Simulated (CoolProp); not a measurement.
CHF3 (R23) at 293.15 K and 3.42 MPa is compressed adiabatically to 13.8 MPa with isentropic efficiency 0.85. Each further row changes one setting.

Model: reference Helmholtz-energy equation of state, Penoncello 2003, in CoolProp.

| case | work (kJ/kg) | final temperature (K) | final density (kg/m³) |
|---|---|---|---|
| as stated | [?] | [?] | [?] |
| efficiency 1 | 34.2 | 383.1 | [?] |
| efficiency 0.65 | 52.6 | 395.1 | 428 |

### Question
Complete the blanks.

### Answer

- as stated, work (kJ/kg): 40.2
- as stated, final temperature (K): 387.0
- as stated, final density (kg/m³): 457
- efficiency 1, final density (kg/m³): 473
